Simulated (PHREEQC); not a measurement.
PHREEQC input (ion-association model, wateq4f.dat):

```
SOLUTION 1
  temp 20
  units mmol/kgw
  pH 7 charge
  F 3.3
  Li 3.3
END
```

Output (species under 1e-10 mol/kgw left out):

```
Initial solution 1.

-----------------------------Solution composition------------------------------

	Elements           Molality       Moles

	F                 3.300e-03   3.300e-03
	Li                3.300e-03   3.300e-03

----------------------------Description of solution----------------------------

                                       pH  =   7.435      Charge balance
                                       pe  =   4.000
                        Activity of water  =   1.000
                 Ionic strength (mol/kgw)  =   3.300e-03
                       Mass of water (kg)  =   1.000e+00
                 Total alkalinity (eq/kg)  =  -5.475e-14
                       Temperature (°C)  =  20.00
                  Electrical balance (eq)  =  -3.962e-12
 Percent error, 100*(Cat-|An|)/(Cat+|An|)  =  -0.00
                               Iterations  =   3
                                  Total H  = 1.110124e+02
                                  Total O  = 5.550622e+01

----------------------------Distribution of species----------------------------

                                               Log       Log       Log    mole V
   Species          Molality    Activity  Molality  Activity     Gamma  cm³/mol

   OH-             1.968e-07   1.848e-07    -6.706    -6.733    -0.027     (0)
   H+              3.889e-08   3.673e-08    -7.410    -7.435    -0.025      0.00
   H2O             5.551e+01   9.999e-01     1.744    -0.000     0.000     18.05
F             3.300e-03
   F-              3.300e-03   3.099e-03    -2.482    -2.509    -0.027     (0)
   HF              1.560e-07   1.561e-07    -6.807    -6.806     0.000     (0)
   HF2-            1.896e-09   1.781e-09    -8.722    -8.749    -0.027     (0)
Li            3.300e-03
   Li+             3.300e-03   3.107e-03    -2.481    -2.508    -0.026     (0)

------------------------------Saturation indices-------------------------------

  Phase               SI** log IAP   log K(293 K,   1 atm)

  H2(g)           -22.87    -26.00   -3.13  H2
  H2O(g)           -1.64     -0.00    1.64  H2O
  O2(g)           -39.17    -42.03   -2.85  O2

**For a gas, SI = log10(fugacity). Fugacity = pressure * phi / 1 atm.
  For ideal gases, phi = 1.
```

No solid was allowed to form. Rows of some solids may be left out of the saturation table. The pe isn't typed and stays at its default of 4, so the indices of metals, sulfur and redox gases mean little.
